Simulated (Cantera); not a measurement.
## SiHCl3 + C2H4 + H2 (silicon carbide growth)

A closed system holds: 1 mol SiHCl3, 0.16 mol C2H4, a varied amount of H2, held at 143 Torr.

These are equilibrium values from Cantera (NASA tables, ideal gas, pure condensed phases), not measurements of a reactor. Candidate condensed phases: C, C6H6, C7H8, C8H18, Si, SiC; 109 gas species. Mutual solubility and eutectic melting of coexisting phases are not modelled. The tables' values for SiCl3 are old estimates. The numbers say what is thermodynamically allowed, not how fast it happens.

Stable condensed phases:

```
T in K \ n(H2) in mol
         120 140 170 210 250 300 370 440 530 640
   2573    A   A   A   A   A   A   A   A   A   A
   2473    A   A   A   A   A   A   A   A   A   A
   2373    B   A   A   A   A   A   A   A   A   A
   2273    B   B   B   B   B   B   B   A   A   A
   2173    C   C   C   C   C   B   B   B   B   B
   2073    C   C   C   C   C   C   C   C   C   C
   1973    C   C   C   C   C   C   C   C   C   C
   1873    C   C   C   C   C   C   C   C   C   C
   1773    C   C   C   C   C   C   C   C   C   C
   1673    C   C   C   C   C   C   C   C   C   C
```

A: gas only; B: SiC; C: Si + SiC.
